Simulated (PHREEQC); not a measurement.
Solution (25 °C): 3.8 mol/kgw CaCl2, 0.013 mol/kgw Na2B4O7 and 0.94 mol/kgw MgCl2. Closed to the air; pH follows from the charge balance.

Equilibrium calculation in PHREEQC: Pitzer model, pitzer.dat.

Give the saturation index SI = log(IAP/K) of NaB5O8:5H2O (NaB5O8:5H2O), Halite (NaCl), Bischofite (MgCl2:6H2O), Brucite (Mg(OH)2), Boric_acid,s (B(OH)3), before anything precipitates. Which could form?

NaB5O8:5H2O -4.88; Halite -1.28; Bischofite -1.87; Brucite -4.42; Boric_acid,s -0.82. All of them are undersaturated. (pH 5.33.)

In brines, pH and single-ion activities rest on the MacInnes convention.

A positive SI says that a solid can form, not how fast.
